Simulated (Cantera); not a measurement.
A perfectly stirred reactor is fed with 33.0 % CH₄, 66.0 % CO₂, 1.02 % N₂, at 0.987 atm; it is held at 2125 K, and followed from long to short residence time.

Cantera simulation using GRI-Mech 3.0 (53 species, 325 reactions); the numbers are that mechanism's predictions, not measurements.

One state of this run: x CH₄ = 0.000413; x CO₂ = 0.0589; x O₂ = 1.26e-7; x C₂H = 1.00e-8; x H₂ = 0.255; x H₂O = 0.140; x CH₂ = 4.49e-7. x: mole fraction; the columns are a selection and need not sum to one.

Which value of τ (s) does it belong to?
(A) 0.00067
(B) 0.52
(C) 0.019
(D) 0.0015

B, 0.52
